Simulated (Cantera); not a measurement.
Feed: 1 mol TiN, 1.8 mol H2O, 53 mol H2, held at 1500 K and 9.00e-5 bar.

Equilibrium computed with Cantera from the NASA thermochemical tables; the gas is ideal and each condensed phase is pure. Candidate condensed phases: H2O, Ti, TiN, TiO, TiO2, Ti2O3, Ti3O5, Ti4O7; 27 gas species. Rates play no part.

Base state: H2 0.987, N2 0.00903, H2O 0.00241, H 0.00184 (mole fractions); condensed: Ti3O5(s).

### Question
What changes in the equilibrium state with this change: temperature from 1500 K to 1348.15 K?

### Answer
```json
[
 {"species": "H2", "before": "0.987", "after": "0.990"},
 {"species": "N2", "before": "0.00903", "after": "0.00904"},
 {"species": "H2O", "before": "0.00241", "after": "0.000998"},
 {"species": "H", "before": "0.00184", "after": "0.000243"},
 {"species": "Ti3O5(s), mol", "before": "0.333", "after": "0.0208"},
 {"species": "Ti4O7(s), mol", "before": "0", "after": "0.234"}
]
```
Mutual solubility and eutectic melting of coexisting phases are not modelled. Condensed phases not in the tables: Magnéli phases beyond Ti4O7.

### Question
What changes in the equilibrium state with this change: temperature from 1500 K to 1675 K?

### Answer
```json
[
 {"species": "H2", "before": "0.987", "after": "0.977"},
 {"species": "H", "before": "0.00184", "after": "0.0121"},
 {"species": "N2", "before": "0.00903", "after": "0.00899"},
 {"species": "H2O", "before": "0.00241", "after": "0.00240"},
 {"species": "Ti3O5(s), mol", "before": "0.333", "after": "0.333"}
]
```
